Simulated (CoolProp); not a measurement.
The fluid at 340.99 K and 0.681 MPa expands adiabatically to 0.0503 MPa with isentropic efficiency 0.85. The same conditions are run with several fluids, on thermodynamics alone (safety and materials aside).

Model: reference Helmholtz-energy equation of state of each fluid (1-butene: Lemmon 2005; R507A: Lemmon 2003; propane: Lemmon 2009; sulfur hexafluoride: Guder 2009; R1234yf: Lemmon 2022), in CoolProp. Blends and air are pseudo-pure fits.

**Question.** Rank 1-butene, R507A, propane, sulfur hexafluoride, R1234yf by work (kJ/kg), highest first.

**Answer.** propane (118), 1-butene (91.6), R507A (53.8), R1234yf (47.0), sulfur hexafluoride (37.6)

```tsv
fluid	final temperature (K)	final density (kg/m³)
1-butene	269.2	1.29
R507A	272.1	2.22
propane	262.8	1.03
sulfur hexafluoride	281.7	3.16
R1234yf	281.3	2.49
```
